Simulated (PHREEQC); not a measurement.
Dissolve 11 mmol/kgw NH4HF2, 0.3 mmol/kgw H2SiF6, 160 mmol/kgw HBF4 and 4.9 mmol/kgw HCl at 20 °C. Closed to the air; pH follows from the charge balance.

Model: ion-association model, phreeqc.dat, run in PHREEQC.

Q: Give the saturation index SI = log(IAP/K) of SiO2(a) (SiO2), Chalcedony (SiO2), Quartz (SiO2), before anything precipitates. Which could form?

A: SiO2(a) -5.21; Chalcedony -4.35; Quartz -3.90. All of them are undersaturated. (pH 0.91.)

SiF6-2 is the database's only silicon fluoride. Real BF4- forms and hydrolyses slowly; the run takes it at equilibrium.
